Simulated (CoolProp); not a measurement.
The fluid at 328.38 K and 0.046 MPa expands adiabatically to 0.00586 MPa with isentropic efficiency 0.7. The same conditions are run with several fluids, on thermodynamics alone (safety and materials aside).

The numbers come from the reference Helmholtz-energy equation of state of each fluid (n-perfluorohexane: Gao 2022; ethane: Bücker 2006; acetone: Lemmon 2006; dimethyl ether: Wu 2011; isohexane: Lemmon 2006) in CoolProp.

```json
[
 {"fluid": "n-perfluorohexane", "work (kJ/kg)": "…", "final temperature (K)": "314.5", "final density (kg/m³)": "0.761"},
 {"fluid": "ethane", "work (kJ/kg)": "111", "final temperature (K)": "…", "final density (kg/m³)": "0.0803"},
 {"fluid": "acetone", "work (kJ/kg)": "59.6", "final temperature (K)": "…", "final density (kg/m³)": "0.147"},
 {"fluid": "dimethyl ether", "work (kJ/kg)": "75.0", "final temperature (K)": "275.7", "final density (kg/m³)": "…"},
 {"fluid": "isohexane", "work (kJ/kg)": "42.6", "final temperature (K)": "…", "final density (kg/m³)": "0.202"}
]
```

Question: Complete the blanks.

Answer: 
- n-perfluorohexane, work (kJ/kg): 11.2
- ethane, final temperature (K): 263.9
- acetone, final temperature (K): 279.7
- dimethyl ether, final density (kg/m³): 0.118
- isohexane, final temperature (K): 302.6
